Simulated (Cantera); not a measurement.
Input (Python, Cantera) and output of one run.

```python
import numpy as np
import cantera as ct

gas_names = """
    H HO2 H2 H2O H2O2 O OH O2 O3 Si SiH SiH2 SiH3 SiH4 SiO SiO2 Si2 Si3
""".split()
cond_names = """
    H2O(s) H2O(L) Si(cr) Si(L) SiO2(Lqz) SiO2(hqz) SiO2(L)
""".split()


# ... load() reads the species with a 1 bar reference pressure and builds the phases ...
atoms = {
    'SiH4': {'Si': 1, 'H': 4},
    'H2O': {'H': 2, 'O': 1},
}
top_T = {}  # K; cautious upper limits of use, not melting points


# ... equilibrate(T, P, feed) seeds the gas with the atoms and calls Mixture.equilibrate('TP', solver="vcs", rtol=1e-11, max_steps=5000) ...
results = []
P = 21  # Pa
for T in [748, 848, 948, 1048, 1148, 1248, 1348, 1448, 1548, 1648, 1748, 1848, 1948]:
    for m in [0.87, 1.1, 1.5, 2, 2.7, 3.5, 4.7, 6.2, 8.3, 11]:
        feed = {'SiH4': 1, 'H2O': m}  # mol
        mix = equilibrate(T, P, feed)
        results.append((T, P, feed, dict(zip(mix.species_names, mix.species_moles))))

for T, P, feed, n in results:
    print(f"{T:7g} {feed['H2O']:10.4g}  " + (" + ".join(c for c in cond_names if n.get(c, 0) > 1e-12) or "gas only"))
```

Result:

```
    748       0.87  Si(cr) + SiO2(Lqz)
    748        1.1  Si(cr) + SiO2(Lqz)
    748        1.5  Si(cr) + SiO2(Lqz)
    748          2  SiO2(Lqz)
    748        2.7  SiO2(Lqz)
    748        3.5  SiO2(Lqz)
    748        4.7  SiO2(Lqz)
    748        6.2  SiO2(Lqz)
    748        8.3  SiO2(Lqz)
    748         11  SiO2(Lqz)
    848       0.87  Si(cr) + SiO2(hqz)
    848        1.1  Si(cr) + SiO2(hqz)
    848        1.5  Si(cr) + SiO2(hqz)
    848          2  SiO2(hqz)
    848        2.7  SiO2(hqz)
    848        3.5  SiO2(hqz)
    848        4.7  SiO2(hqz)
    848        6.2  SiO2(hqz)
    848        8.3  SiO2(hqz)
    848         11  SiO2(hqz)
    948       0.87  Si(cr) + SiO2(hqz)
    948        1.1  Si(cr) + SiO2(hqz)
    948        1.5  Si(cr) + SiO2(hqz)
    948          2  SiO2(hqz)
    948        2.7  SiO2(hqz)
    948        3.5  SiO2(hqz)
    948        4.7  SiO2(hqz)
    948        6.2  SiO2(hqz)
    948        8.3  SiO2(hqz)
    948         11  SiO2(hqz)
   1048       0.87  Si(cr) + SiO2(hqz)
   1048        1.1  Si(cr) + SiO2(hqz)
   1048        1.5  Si(cr) + SiO2(hqz)
   1048          2  SiO2(hqz)
   1048        2.7  SiO2(hqz)
   1048        3.5  SiO2(hqz)
   1048        4.7  SiO2(hqz)
   1048        6.2  SiO2(hqz)
   1048        8.3  SiO2(hqz)
   1048         11  SiO2(hqz)
   1148       0.87  Si(cr) + SiO2(hqz)
   1148        1.1  Si(cr) + SiO2(hqz)
   1148        1.5  Si(cr) + SiO2(hqz)
   1148          2  SiO2(hqz)
   1148        2.7  SiO2(hqz)
   1148        3.5  SiO2(hqz)
   1148        4.7  SiO2(hqz)
   1148        6.2  SiO2(hqz)
   1148        8.3  SiO2(hqz)
   1148         11  SiO2(hqz)
   1248       0.87  Si(cr) + SiO2(hqz)
   1248        1.1  Si(cr) + SiO2(hqz)
   1248        1.5  Si(cr) + SiO2(hqz)
   1248          2  SiO2(hqz)
   1248        2.7  SiO2(hqz)
   1248        3.5  SiO2(hqz)
   1248        4.7  SiO2(hqz)
   1248        6.2  SiO2(hqz)
   1248        8.3  SiO2(hqz)
   1248         11  SiO2(hqz)
   1348       0.87  Si(cr) + SiO2(hqz)
   1348        1.1  Si(cr) + SiO2(hqz)
   1348        1.5  Si(cr) + SiO2(hqz)
   1348          2  SiO2(hqz)
   1348        2.7  SiO2(hqz)
   1348        3.5  SiO2(hqz)
   1348        4.7  SiO2(hqz)
   1348        6.2  SiO2(hqz)
   1348        8.3  SiO2(hqz)
   1348         11  SiO2(hqz)
   1448       0.87  Si(cr)
   1448        1.1  SiO2(hqz)
   1448        1.5  SiO2(hqz)
   1448          2  SiO2(hqz)
   1448        2.7  SiO2(hqz)
   1448        3.5  SiO2(hqz)
   1448        4.7  SiO2(hqz)
   1448        6.2  SiO2(hqz)
   1448        8.3  SiO2(hqz)
   1448         11  SiO2(hqz)
   1548       0.87  Si(cr)
   1548        1.1  SiO2(hqz)
   1548        1.5  SiO2(hqz)
   1548          2  SiO2(hqz)
   1548        2.7  SiO2(hqz)
   1548        3.5  SiO2(hqz)
   1548        4.7  SiO2(hqz)
   1548        6.2  SiO2(hqz)
   1548        8.3  SiO2(hqz)
   1548         11  SiO2(hqz)
   1648       0.87  Si(cr)
   1648        1.1  SiO2(hqz)
   1648        1.5  SiO2(hqz)
   1648          2  SiO2(hqz)
   1648        2.7  SiO2(hqz)
   1648        3.5  SiO2(hqz)
   1648        4.7  SiO2(hqz)
   1648        6.2  SiO2(hqz)
   1648        8.3  SiO2(hqz)
   1648         11  SiO2(hqz)
   1748       0.87  Si(L)
   1748        1.1  SiO2(L)
   1748        1.5  SiO2(L)
   1748          2  SiO2(L)
   1748        2.7  SiO2(L)
   1748        3.5  SiO2(L)
   1748        4.7  SiO2(L)
   1748        6.2  SiO2(L)
   1748        8.3  SiO2(L)
   1748         11  SiO2(L)
   1848       0.87  Si(L)
   1848        1.1  gas only
   1848        1.5  SiO2(L)
   1848          2  SiO2(L)
   1848        2.7  SiO2(L)
   1848        3.5  SiO2(L)
   1848        4.7  SiO2(L)
   1848        6.2  SiO2(L)
   1848        8.3  SiO2(L)
   1848         11  SiO2(L)
   1948       0.87  gas only
   1948        1.1  gas only
   1948        1.5  gas only
   1948          2  gas only
   1948        2.7  gas only
   1948        3.5  gas only
   1948        4.7  SiO2(L)
   1948        6.2  SiO2(L)
   1948        8.3  SiO2(L)
   1948         11  SiO2(L)
```

Method: chemical equilibrium by Gibbs-energy minimisation in Cantera with the NASA 1993 tables (ideal gas, pure condensed phases). Mutual solubility and eutectic melting of coexisting phases are not modelled. The tables hold silica as quartz up to 1696 K and as liquid above; real silica turns to tridymite and cristobalite and melts near 1996 K.
